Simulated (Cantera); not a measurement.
Input: 1 mol CH₃F, a varied amount of Si, held at 7.70 Pa.

Points: T (K) = 1623, 1648, 1673, 1698, 1723, 1748, 1773, 1798, 1823, 1848, 1873; n(Si) (mol) = 0.12, 0.17, 0.22, 0.27, 0.33, 0.38, 0.43, 0.48, 0.53, 0.59, 0.64.

Cantera's Mixture.equilibrate('TP', solver="vcs", rtol=1e-11, max_steps=5000) on the NASA tables stopped like this:

```
ERROR: FAILURE its = 5001!

*******************************************************************************
CanteraError thrown by MultiPhase::equilibrate:
VCS solver failed. Return code: -1
*******************************************************************************
```

What got this run through?

One answer among several that fit: The failure is numerical, not chemical. The same input converged with solver="gibbs", rtol=1e-10, max_steps=50000, and the result passed a check of the equilibrium conditions:
```
   1623       0.12  C(gr)
   1623       0.17  C(gr)
   1623       0.22  C(gr)
   1623       0.27  C(gr) + SiC(b)
   1623       0.33  C(gr) + SiC(b)
   1623       0.38  C(gr) + SiC(b)
   1623       0.43  C(gr) + SiC(b)
   1623       0.48  C(gr) + SiC(b)
   1623       0.53  C(gr) + SiC(b)
   1623       0.59  C(gr) + SiC(b)
   1623       0.64  C(gr) + SiC(b)
   1648       0.12  C(gr)
   1648       0.17  C(gr)
   1648       0.22  C(gr)
   1648       0.27  C(gr)
   1648       0.33  C(gr) + SiC(b)
   1648       0.38  C(gr) + SiC(b)
   1648       0.43  C(gr) + SiC(b)
   1648       0.48  C(gr) + SiC(b)
   1648       0.53  C(gr) + SiC(b)
   1648       0.59  C(gr) + SiC(b)
   1648       0.64  C(gr) + SiC(b)
   1673       0.12  C(gr)
   1673       0.17  C(gr)
   1673       0.22  C(gr)
   1673       0.27  C(gr)
   1673       0.33  C(gr) + SiC(b)
   1673       0.38  C(gr) + SiC(b)
   1673       0.43  C(gr) + SiC(b)
   1673       0.48  C(gr) + SiC(b)
   1673       0.53  C(gr) + SiC(b)
   1673       0.59  C(gr) + SiC(b)
   1673       0.64  C(gr) + SiC(b)
   1698       0.12  C(gr)
   1698       0.17  C(gr)
   1698       0.22  C(gr)
   1698       0.27  C(gr)
   1698       0.33  C(gr) + SiC(b)
   1698       0.38  C(gr) + SiC(b)
   1698       0.43  C(gr) + SiC(b)
   1698       0.48  C(gr) + SiC(b)
   1698       0.53  C(gr) + SiC(b)
   1698       0.59  C(gr) + SiC(b)
   1698       0.64  C(gr) + SiC(b)
   1723       0.12  C(gr)
   1723       0.17  C(gr)
   1723       0.22  C(gr)
   1723       0.27  C(gr)
   1723       0.33  C(gr) + SiC(b)
   1723       0.38  C(gr) + SiC(b)
   1723       0.43  C(gr) + SiC(b)
   1723       0.48  C(gr) + SiC(b)
   1723       0.53  C(gr) + SiC(b)
   1723       0.59  C(gr) + SiC(b)
   1723       0.64  C(gr) + SiC(b)
   1748       0.12  C(gr)
   1748       0.17  C(gr)
   1748       0.22  C(gr)
   1748       0.27  C(gr)
   1748       0.33  C(gr) + SiC(b)
   1748       0.38  C(gr) + SiC(b)
   1748       0.43  C(gr) + SiC(b)
   1748       0.48  C(gr) + SiC(b)
   1748       0.53  C(gr) + SiC(b)
   1748       0.59  C(gr) + SiC(b)
   1748       0.64  C(gr) + SiC(b)
   1773       0.12  C(gr)
   1773       0.17  C(gr)
   1773       0.22  C(gr)
   1773       0.27  C(gr)
   1773       0.33  C(gr) + SiC(b)
   1773       0.38  C(gr) + SiC(b)
   1773       0.43  C(gr) + SiC(b)
   1773       0.48  C(gr) + SiC(b)
   1773       0.53  C(gr) + SiC(b)
   1773       0.59  C(gr) + SiC(b)
   1773       0.64  C(gr) + SiC(b)
   1798       0.12  C(gr)
   1798       0.17  C(gr)
   1798       0.22  C(gr)
   1798       0.27  C(gr)
   1798       0.33  C(gr) + SiC(b)
   1798       0.38  C(gr) + SiC(b)
   1798       0.43  C(gr) + SiC(b)
   1798       0.48  C(gr) + SiC(b)
   1798       0.53  C(gr) + SiC(b)
   1798       0.59  C(gr) + SiC(b)
   1798       0.64  C(gr) + SiC(b)
   1823       0.12  C(gr)
   1823       0.17  C(gr)
   1823       0.22  C(gr)
   1823       0.27  C(gr)
   1823       0.33  C(gr) + SiC(b)
   1823       0.38  C(gr) + SiC(b)
   1823       0.43  C(gr) + SiC(b)
   1823       0.48  C(gr) + SiC(b)
   1823       0.53  C(gr) + SiC(b)
   1823       0.59  C(gr) + SiC(b)
   1823       0.64  C(gr) + SiC(b)
   1848       0.12  C(gr)
   1848       0.17  C(gr)
   1848       0.22  C(gr)
   1848       0.27  C(gr)
   1848       0.33  C(gr) + SiC(b)
   1848       0.38  C(gr) + SiC(b)
   1848       0.43  C(gr) + SiC(b)
   1848       0.48  C(gr) + SiC(b)
   1848       0.53  C(gr) + SiC(b)
   1848       0.59  C(gr) + SiC(b)
   1848       0.64  C(gr) + SiC(b)
   1873       0.12  C(gr)
   1873       0.17  C(gr)
   1873       0.22  C(gr)
   1873       0.27  C(gr)
   1873       0.33  C(gr) + SiC(b)
   1873       0.38  C(gr) + SiC(b)
   1873       0.43  C(gr) + SiC(b)
   1873       0.48  C(gr) + SiC(b)
   1873       0.53  C(gr) + SiC(b)
   1873       0.59  C(gr) + SiC(b)
   1873       0.64  C(gr) + SiC(b)
```

The gas is ideal and each condensed phase is pure. The tables' values for SiF2, SiF3 are old estimates.
